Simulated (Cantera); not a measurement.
An adiabatic, constant-pressure homogeneous reactor starts with C2H4 : O2 : N2 = 1 : 1.36 : 5.13 (molar parts), equivalence ratio 2.2, at 1550 K and 46000 Pa.

Computed with Cantera and GRI-Mech 3.0 (53 species, 325 reactions). GRI-Mech 3.0 was tuned for natural gas; its chemistry of ethylene as a main component is partial and can be far from experiment.

Q: Predict: time of steepest temperature rise; temperature at 0.300 s; equilibrium temperature; x(O2) at 0.300 s; x(OH) at 0.300 s; x(HO2) at 0.300 s.

A: 
```json
{
 "time_of_steepest_temperature_rise": "52.9 µs",
 "temperature at 0.300 s": "2667 K",
 "equilibrium_temperature": "2667 K",
 "x(O2) at 0.300 s": "6.63e-5 (gas-phase equilibrium 6.63e-5)",
 "x(OH) at 0.300 s": "0.00297 (gas-phase equilibrium 0.00297)",
 "x(HO2) at 0.300 s": "3.25e-8 (gas-phase equilibrium 3.25e-8)"
}
```
